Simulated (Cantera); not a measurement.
Predominance diagram of Mg at 1100 K against the partial pressures of O2 and Cl2 (log10, bar). Standard-state values (1 bar) from the NASA 1993 polynomials, evaluated with Cantera. Candidates: Mg(l), MgCl2(l), MgO(s). Only these pure phases compete in this equilibrium. Not in the tables: oxide halides.

Q: Which phase is stable at these pairs, and which metal-bearing vapour leads over it? (-3.8, -26.2); (-9.5, -13.1); (0, 0); (-1.9, -26.2); (-12, -9.8); (-6.9, -32.7); (-5.7, -29.5)

A: 
```
log p(O2)  log p(Cl2)   phase  chief vapour  log p (bar)
---------  ----------  ------  ------------  -----------
-3.8            -26.2  MgO(s)           MgO        -21.7
-9.5            -13.1  MgO(s)         MgCl2        -11.6
0                   0  MgO(s)         MgCl2         -3.3
-1.9            -26.2  MgO(s)           MgO        -21.7
-12              -9.8  MgO(s)         MgCl2         -7.1
-6.9            -32.7  MgO(s)            Mg        -20.6
-5.7            -29.5  MgO(s)            Mg        -21.2
```
